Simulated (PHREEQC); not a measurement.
Part of a PHREEQC output (ion-association model, wateq4f.dat) (species under 1e-09 mol/kgw left out):

```
Initial solution 1.

-----------------------------Solution composition------------------------------

	Elements           Molality       Moles

	F                 4.600e-02   4.600e-02
	K                 2.800e-02   2.800e-02
	Si                2.700e-06   2.700e-06

----------------------------Description of solution----------------------------

                                       pH  =   3.361      Charge balance
                                       pe  =   4.000
                        Activity of water  =   0.999
                 Ionic strength (mol/kgw)  =   2.850e-02
                       Mass of water (kg)  =   1.000e+00
                 Total alkalinity (eq/kg)  =  -1.800e-02
                       Temperature (°C)  =  25.00
                  Electrical balance (eq)  =  -3.305e-14
 Percent error, 100*(Cat-|An|)/(Cat+|An|)  =  -0.00
                               Iterations  =  12
                                  Total H  = 1.110304e+02
                                  Total O  = 5.550622e+01

----------------------------Distribution of species----------------------------

                                               Log       Log       Log    mole V
   Species          Molality    Activity  Molality  Activity     Gamma  cm³/mol

   H+              4.967e-04   4.352e-04    -3.304    -3.361    -0.057      0.00
   H2O             5.551e+01   9.988e-01     1.744    -0.001     0.000     18.07
F             4.600e-02
   F-              2.695e-02   2.283e-02    -1.569    -1.642    -0.072     (0)
   HF              1.480e-02   1.490e-02    -1.830    -1.827     0.003     (0)
   HF2-            1.541e-03   1.305e-03    -2.812    -2.884    -0.072     (0)
   H2F2            5.747e-04   5.785e-04    -3.241    -3.238     0.003     (0)
   SiF6-2          2.700e-06   1.451e-06    -5.569    -5.838    -0.270     (0)
K             2.800e-02
   K+              2.800e-02   2.374e-02    -1.553    -1.625    -0.072     (0)
Si            2.700e-06
   SiF6-2          2.700e-06   1.451e-06    -5.569    -5.838    -0.270     (0)

------------------------------Saturation indices-------------------------------

  Phase               SI** log IAP   log K(298 K,   1 atm)

  Chalcedony       -9.17    -12.72   -3.55  SiO2
  Cristobalite     -9.14    -12.72   -3.59  SiO2
  H2(g)           -14.72    -17.87   -3.15  H2
  H2O(g)           -1.51     -0.00    1.51  H2O
  O2(g)           -53.74    -56.64   -2.89  O2
  Quartz           -8.74    -12.72   -3.98  SiO2
  Silicagel        -9.71    -12.72   -3.02  SiO2
  SiO2(a)         -10.01    -12.72   -2.71  SiO2

**For a gas, SI = log10(fugacity). Fugacity = pressure * phi / 1 atm.
  For ideal gases, phi = 1.
```

Q: What share of the F does its main species hold, and what mean charge does dissolved F carry?

A: F- holds 59 % of the F; over all its species the charge per F is -0.62.

This is a speciation only: nothing precipitates in the calculation. SiF6-2 is the database's only silicon fluoride. Rows of some solids may be left out of the saturation table. The pe isn't typed and stays at its default of 4, so the indices of metals, sulfur and redox gases mean little.
